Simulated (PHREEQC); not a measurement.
0.017 mol of Quartz (SiO2) reacts with 1 kg of water at 10 °C by the database's rate law, with 9.4 m² per mol, salt factor 1. O2 is buffered at 0.21 atm. No CO2 enters from the air. No other solid was allowed to form.

Equilibrium calculation in PHREEQC: ion-association model, phreeqc.dat.

Problem. Predict SI of Quartz at time (s) = 5.62e7, 1.50e8, 2.25e8, 2.62e8, 2.81e8.

Solution. 
```csv
time (s),SI of Quartz
5.62e7,-3.36
1.50e8,-2.94
2.25e8,-2.76
2.62e8,-2.69
2.81e8,-2.66
```

Constants without temperature data keep their 25 °C values here.
